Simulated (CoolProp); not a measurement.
A single-stage vapour-compression cycle with the fluid: evaporating at 282.15 K (dew point), condensing at 325.15 K (bubble point), superheat 5 K, subcooling 0 K, compressor efficiency 0.6, no pressure losses. The same conditions are run with several fluids, on thermodynamics alone (safety and materials aside).

Computed with CoolProp (reference Helmholtz-energy equation of state of each fluid (R141b: Lemmon 2006; acetone: Lemmon 2006; R1233zd(E): Akasaka 2022; R1234yf: Lemmon 2022; CH2F2 (R32): Tillner-Roth 1997; R1234ze(Z): Akasaka 2019)).

| fluid | cooling COP | pressure ratio | discharge temperature (K) | refrigerating effect (kJ/kg) | volumetric capacity (kJ/m³) |
|---|---|---|---|---|---|
| R141b | 3.43 | 4.66 | 358.8 | 187 | 390 |
| acetone | 3.50 | 5.98 | 383.5 | 464 | 169 |
| R1233zd(E) | 3.31 | 4.40 | 347.7 | 151 | 603 |
| R1234yf | 2.85 | 3.22 | 338.5 | 101 | 2310 |
| CH2F2 (R32) | 2.86 | 3.06 | 384.9 | 221 | 6250 |
| R1234ze(Z) | 3.30 | 4.20 | 350.7 | 164 | 809 |
